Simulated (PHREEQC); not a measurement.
PHREEQC input (ion-association model, wateq4f.dat):

```
SOLUTION 1
  temp 20
  units mmol/kgw
  pH 7 charge
  Cl 95.98
  Cd 0.99
  Ca 47
END
```

Output (species under 1e-08 mol/kgw left out):

```
Initial solution 1.

-----------------------------Solution composition------------------------------

	Elements           Molality       Moles

	Ca                4.700e-02   4.700e-02
	Cd                9.900e-04   9.900e-04
	Cl                9.598e-02   9.598e-02

----------------------------Description of solution----------------------------

                                       pH  =   6.404      Charge balance
                                       pe  =   4.000
                        Activity of water  =   0.998
                 Ionic strength (mol/kgw)  =   1.423e-01
                       Mass of water (kg)  =   1.000e+00
                 Total alkalinity (eq/kg)  =   1.380e-16
                       Temperature (°C)  =  20.00
                  Electrical balance (eq)  =   1.007e-13
 Percent error, 100*(Cat-|An|)/(Cat+|An|)  =   0.00
                               Iterations  =   4
                                  Total H  = 1.110124e+02
                                  Total O  = 5.550622e+01

----------------------------Distribution of species----------------------------

                                               Log       Log       Log    mole V
   Species          Molality    Activity  Molality  Activity     Gamma  cm³/mol

   H+              4.851e-07   3.940e-07    -6.314    -6.404    -0.090      0.00
   OH-             2.335e-08   1.719e-08    -7.632    -7.765    -0.133     (0)
   H2O             5.551e+01   9.976e-01     1.744    -0.001     0.000     18.05
Ca            4.700e-02
   Ca+2            4.700e-02   1.675e-02    -1.328    -1.776    -0.448     (0)
Cd            9.900e-04
   CdCl+           6.326e-04   4.833e-04    -3.199    -3.316    -0.117     (0)
   Cd+2            2.150e-04   7.322e-05    -3.668    -4.135    -0.468     (0)
   CdCl2           1.345e-04   1.390e-04    -3.871    -3.857     0.014     (0)
   CdCl3-          7.476e-06   5.711e-06    -5.126    -5.243    -0.117     (0)
   CdOHCl          4.388e-07   4.534e-07    -6.358    -6.343     0.014     (0)
   CdOH+           1.384e-08   1.057e-08    -7.859    -7.976    -0.117     (0)
Cl            9.598e-02
   Cl-             9.506e-02   7.030e-02    -1.022    -1.153    -0.131     (0)
   CdCl+           6.326e-04   4.833e-04    -3.199    -3.316    -0.117     (0)
   CdCl2           1.345e-04   1.390e-04    -3.871    -3.857     0.014     (0)
   CdCl3-          7.476e-06   5.711e-06    -5.126    -5.243    -0.117     (0)
   CdOHCl          4.388e-07   4.534e-07    -6.358    -6.343     0.014     (0)

------------------------------Saturation indices-------------------------------

  Phase               SI** log IAP   log K(293 K,   1 atm)

  Cd(gamma)       -25.95    -12.14   13.82  Cd
  Cd(OH)2          -4.98      8.67   13.65  Cd(OH)2
  Cd(OH)2(a)       -5.32      8.67   13.99  Cd(OH)2
  CdCl2            -5.82     -6.44   -0.62  CdCl2
  CdCl2:2.5H2O     -4.48     -6.44   -1.96  CdCl2:2.5H2O
  CdCl2:H2O        -4.76     -6.44   -1.69  CdCl2:H2O
  CdMetal         -25.85    -12.14   13.72  Cd
  CdOHCl           -2.50      1.11    3.61  CdOHCl
  H2(g)           -20.81    -23.94   -3.13  H2
  H2O(g)           -1.64     -0.00    1.64  H2O
  Monteponite      -5.41      8.67   14.08  CdO
  O2(g)           -43.30    -46.15   -2.85  O2
  Portlandite     -12.16     11.03   23.19  Ca(OH)2

**For a gas, SI = log10(fugacity). Fugacity = pressure * phi / 1 atm.
  For ideal gases, phi = 1.
```

Precipitation was switched off in this run. Complexes and solids missing from the database can't appear. Rows of some solids may be left out of the saturation table. The pe isn't typed and stays at its default of 4, so the indices of metals, sulfur and redox gases mean little.
